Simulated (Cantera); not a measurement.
An isothermal, constant-pressure homogeneous reactor starts with C2H6 : O2 : N2 = 0.028 : 0.0099 : 1 (molar parts), equivalence ratio 9.9, at 1325 K and 1.10 bar. Integrator tolerance rtol = 1e-08.

Computed with Cantera and GRI-Mech 3.0 (53 species, 325 reactions). GRI-Mech 3.0 stops at C3 and has no aromatics, soot or wall deposition, so with more carbon than oxygen in the feed, carbon stays in small species such as C2H2 where larger ones or solid carbon would form.

### Question
What does this change do: temperature 1325 to 975 K?

### Answer
```csv
quantity,before,after
x(C2H6) at 200 s,2.29e-6 (gas-phase equilibrium 7.70e-7),0.00137 (gas-phase equilibrium 1.17e-5)
x(O2) at 200 s,<1e-12 (gas-phase equilibrium <1e-12),<1e-12 (gas-phase equilibrium <1e-12)
x(CH3) at 200 s,1.20e-6 (gas-phase equilibrium 6.91e-7),1.18e-8 (gas-phase equilibrium 5.37e-9)
x(H2) at 200 s,0.0402 (gas-phase equilibrium 0.0521),0.0151 (gas-phase equilibrium 0.0127)
x(HO2) at 200 s,<1e-12 (gas-phase equilibrium <1e-12),<1e-12 (gas-phase equilibrium <1e-12)
x(H2O) at 200 s,0.00472 (gas-phase equilibrium 2.85e-8),0.0135 (gas-phase equilibrium 1.04e-7)
x(CH2O) at 200 s,1.30e-9 (gas-phase equilibrium 4.79e-10),8.81e-11 (gas-phase equilibrium 1.44e-10)
```
Below about 1000 K GRI-Mech 3.0 lacks low-temperature oxidation paths.

### Question
What does this change do: O2 0.0099 to 0.072 parts?

### Answer
```json
[
 {"quantity": "x(C2H6) at 200 s", "before": "2.29e-6 (gas-phase equilibrium 7.70e-7)", "after": "<1e-12 (gas-phase equilibrium <1e-12)"},
 {"quantity": "x(O2) at 200 s", "before": "<1e-12 (gas-phase equilibrium <1e-12)", "after": "<1e-12 (gas-phase equilibrium <1e-12)"},
 {"quantity": "x(CH3) at 200 s", "before": "1.20e-6 (gas-phase equilibrium 6.91e-7)", "after": "<1e-12 (gas-phase equilibrium <1e-12)"},
 {"quantity": "x(H2) at 200 s", "before": "0.0402 (gas-phase equilibrium 0.0521)", "after": "0.0231 (gas-phase equilibrium 0.0231)"},
 {"quantity": "x(HO2) at 200 s", "before": "<1e-12 (gas-phase equilibrium <1e-12)", "after": "<1e-12 (gas-phase equilibrium <1e-12)"},
 {"quantity": "x(H2O) at 200 s", "before": "0.00472 (gas-phase equilibrium 2.85e-8)", "after": "0.0506 (gas-phase equilibrium 0.0506)"},
 {"quantity": "x(CH2O) at 200 s", "before": "1.30e-9 (gas-phase equilibrium 4.79e-10)", "after": "2.66e-10 (gas-phase equilibrium 2.66e-10)"}
]
```
The temperature is held fixed by assumption; the heat of reaction is taken as removed at once.
